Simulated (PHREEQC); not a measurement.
Synthetic water in mg/kgw, 25 °C, pH 2.92, pe 12.6:

```json
[
 {"constituent": "Na", "mg/kgw": "1150"},
 {"constituent": "K", "mg/kgw": "118"},
 {"constituent": "Ca", "mg/kgw": "54.7"},
 {"constituent": "Mg", "mg/kgw": "285"},
 {"constituent": "Cl", "mg/kgw": "176"},
 {"constituent": "S(6) as SO4", "mg/kgw": "4580"},
 {"constituent": "Al", "mg/kgw": "208"},
 {"constituent": "O(0) (dissolved oxygen)", "mg/kgw": "8.32"},
 {"constituent": "Sr", "mg/kgw": "7.32"}
]
```

Valence states are taken as typed.

Equilibrium calculation in PHREEQC: ion-association model, wateq4f.dat.

| quantity | before | after |
|---|---|---|
| ionic strength (mol/kgw) | 0.108 | 0.0948 |
| Na+ (mol/kgw) | 0.0476 | 0.0475 |
| SO4-2 (mol/kgw) | 0.0284 | 0.0237 |
| Mg+2 (mol/kgw) | 0.00603 | 0.00393 |
| MgSO4 (mol/kgw) | 0.00569 | 0.00779 |
| AlSO4+ (mol/kgw) | 0.00526 | 0.00539 |
| SI of Celestite (SrSO4) | -0.09 | -0.02 |
| SI of Gypsum (CaSO4:2H2O) | -0.94 | -0.96 |

### Question
Name the change that produced these shifts.
(A) S(6) from 4580 to 2290 mg/kgw
(B) all concentrations times 4 at the same typed pH
(C) temperature from 25 to 70 °C at the same typed pH

### Answer
C, temperature from 25 to 70 °C at the same typed pH

No solid was allowed to form. At this temperature some constants are extrapolated from 25 °C, and those without enthalpy data are left unchanged.
